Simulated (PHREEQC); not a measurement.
Make-up at 25 °C: 1.3 mmol/kgw Pb(NO3)2 and 0.32 mmol/kgw NaH2PO4. Closed to the air; pH follows from the charge balance.

Equilibrium calculation in PHREEQC: ion-association model, wateq4f.dat.

Each row changes one thing in this solution. This is a speciation only: nothing precipitates in the calculation.

```
case                                       pH  ionic strength (mol/kgw)
---------------------------------------  ----  ------------------------
as made                                  5.20                   0.00415
Pb(NO3)2 left out                        5.35                  0.000329
Pb(NO3)2 from 0.0013 to 0.00195 mol/kgw  5.15                   0.00602
NaH2PO4 left out                         5.35                   0.00382
Pb(NO3)2 from 0.0013 to 0.00013 mol/kgw  5.33                  0.000718
NaH2PO4 from 0.00032 to 0.00064 mol/kgw  5.11                   0.00448
4.8e-05 mol/kgw CO2 added                5.06                   0.00415
diluted 2-fold with water                5.34                   0.00209
```

Some of these states are supersaturated (in Hxypyromorphite, for instance). H3PO4, which wateq4f.dat lacks, is added to it with the constant of phreeqc.dat. The database has no phosphate complexes of Pb.
